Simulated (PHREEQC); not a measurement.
Consider water at 25 °C with 0.0033 mol MgCl2, 0.00064 mol NaHCO3 and 0.11 mol KCl per kg of water. Closed to the air; pH follows from the charge balance.

Model: Pitzer model, pitzer.dat, run in PHREEQC.

```csv
quantity,before,after
pH,7.99,1.02
SI of Sylvite (KCl),-3.04,-3.08
SI of Brucite (Mg(OH)2),-4.07,-18.05
```

Question: Which change was made?
(A) diluted 5-fold with water
(B) KCl from 0.11 to 0.022 mol/kgw
(C) NaHCO3 left out
(D) 0.12 mol/kgw HBr added

Answer: D, 0.12 mol/kgw HBr added

No solid was allowed to form.
